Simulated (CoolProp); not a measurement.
A single-stage vapour-compression cycle with the fluid: evaporating at 296.15 K (dew point), condensing at 343.15 K (bubble point), superheat 0 K, subcooling 2 K, compressor efficiency 0.7, no pressure losses. The same conditions are run with several fluids, on thermodynamics alone (safety and materials aside).

Computed with CoolProp (reference Helmholtz-energy equation of state of each fluid (R1234yf: Lemmon 2022; R407C: Lemmon 2003; trans-2-butene: Lemmon 2005; cyclopropane: Polt 1992; the fluoroketone C6F12O (FK-5-1-12): McLinden 2015; tetrahydrofuran: Fiedler 2023)). The equations of Platzer and Polt are older, rougher fits. Blends and air are pseudo-pure fits.

```csv
fluid,cooling COP,pressure ratio,discharge temperature (K),refrigerating effect (kJ/kg),volumetric capacity (kJ/m³)
R1234yf,2.82,3.17,347.6,79.1,2830
R407C,2.57,3.55,368.9,109,4490
trans-2-butene,3.58,3.61,351.8,273,1470
cyclopropane,3.51,3.02,367.0,296,3970
the fluoroketone C6F12O (FK-5-1-12),2.79,5.35,343.2,45.0,221
tetrahydrofuran,3.94,5.83,374.4,366,214
```

The compression ends wet for: the fluoroketone C6F12O (FK-5-1-12).
